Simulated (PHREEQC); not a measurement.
Part of a PHREEQC output (ion-association model, wateq4f.dat) (species under 1e-09 mol/kgw left out):

```
Initial solution 1.

-----------------------------Solution composition------------------------------

	Elements           Molality       Moles

	Cl                2.600e-04   2.600e-04
	Na                1.020e-01   1.020e-01
	S(-2)             5.100e-02   5.100e-02
	Zn                1.300e-04   1.300e-04

----------------------------Description of solution----------------------------

                                       pH  =  10.971      Charge balance
                                       pe  =   4.000
                        Activity of water  =   0.997
                 Ionic strength (mol/kgw)  =   1.215e-01
                       Mass of water (kg)  =   1.000e+00
                 Total alkalinity (eq/kg)  =   1.020e-01
                       Temperature (°C)  =  80.00
                  Electrical balance (eq)  =   6.405e-17
 Percent error, 100*(Cat-|An|)/(Cat+|An|)  =   0.00
                               Iterations  =  11
                                  Total H  = 1.110755e+02
                                  Total O  = 5.553775e+01

----------------------------Distribution of species----------------------------

                                               Log       Log       Log    mole V
   Species          Molality    Activity  Molality  Activity     Gamma  cm³/mol

   OH-             3.154e-02   2.280e-02    -1.501    -1.642    -0.141     (0)
   H2O             5.551e+01   9.969e-01     1.744    -0.001     0.000     18.54
Cl            2.600e-04
   Cl-             2.600e-04   1.887e-04    -3.585    -3.724    -0.139     (0)
Na            1.020e-01
   Na+             1.020e-01   7.628e-02    -0.991    -1.118    -0.126     (0)
S(-2)         5.100e-02
   HS-             3.123e-02   2.258e-02    -1.505    -1.646    -0.141     (0)
   S-2             1.947e-02   6.142e-03    -1.711    -2.212    -0.501     (0)
   Zn(HS)2         8.969e-05   9.224e-05    -4.047    -4.035     0.012     (0)
   Zn(HS)3-        4.031e-05   3.010e-05    -4.395    -4.521    -0.127     (0)
   H2S             8.155e-07   8.386e-07    -6.089    -6.076     0.012     (0)
Zn            1.300e-04
   Zn(HS)2         8.969e-05   9.224e-05    -4.047    -4.035     0.012     (0)
   Zn(HS)3-        4.031e-05   3.010e-05    -4.395    -4.521    -0.127     (0)

------------------------------Saturation indices-------------------------------

  Phase               SI** log IAP   log K(353 K,   1 atm)

  H2(g)           -29.94    -33.29   -3.35  H2
  H2O(g)           -0.31     -0.00    0.31  H2O
  H2S(g)           -4.56     -6.08   -1.52  H2S
  Halite           -6.53     -4.84    1.69  NaCl
  O2(g)            -7.71    -10.81   -3.11  O2
  Sphalerite        4.32     -6.36  -10.68  ZnS
  Sulfur           19.91      5.79  -14.12  S
  Wurtzite          2.75     -6.36   -9.10  ZnS
  Zincite(c)       -2.39      6.26    8.64  ZnO
  Zn(OH)2-a        -6.19      6.26   12.45  Zn(OH)2
  Zn(OH)2-b        -5.49      6.26   11.75  Zn(OH)2
  Zn(OH)2-c        -5.94      6.26   12.20  Zn(OH)2
  Zn(OH)2-e        -5.24      6.26   11.50  Zn(OH)2
  Zn(OH)2-g        -5.45      6.26   11.71  Zn(OH)2
  Zn2(OH)3Cl      -17.38     -2.18   15.20  Zn2(OH)3Cl
  Zn5(OH)8Cl2     -36.60      1.90   38.50  Zn5(OH)8Cl2
  ZnCl2           -28.17    -23.13    5.03  ZnCl2
  ZnMetal         -45.24    -23.68   21.56  Zn
  ZnO(a)           -5.05      6.26   11.31  ZnO
  ZnS(a)            2.28     -6.36   -8.63  ZnS

**For a gas, SI = log10(fugacity). Fugacity = pressure * phi / 1 atm.
  For ideal gases, phi = 1.
```

Problem. What share of the Zn does its main species hold, and what mean charge does dissolved Zn carry?

Solution. Zn(HS)2 holds 69 % of the Zn; over all its species the charge per Zn is -0.31.

No solid was allowed to form. Saturation is exceeded, for instance for ZnS(a), Sphalerite (slow to form); the values hold only as long as no solid forms. With this much S-2 the pH rests on the database's HS-/S-2 constant; if that pK is higher, the solution is more alkaline. Away from 25 °C the constants follow the database's enthalpies or fits; those with neither stay at their 25 °C values. The database's pK near 12.9 for HS-/S-2 is now thought far too low, so its S-2 is overstated. The polysulfide entries of wateq4f.dat were taken out for this run. Rows of some solids may be left out of the saturation table. The pe isn't typed and stays at its default of 4, so the indices of metals, sulfur and redox gases mean little. Solids whose constants lack an enthalpy keep their 25 °C log K in the table.
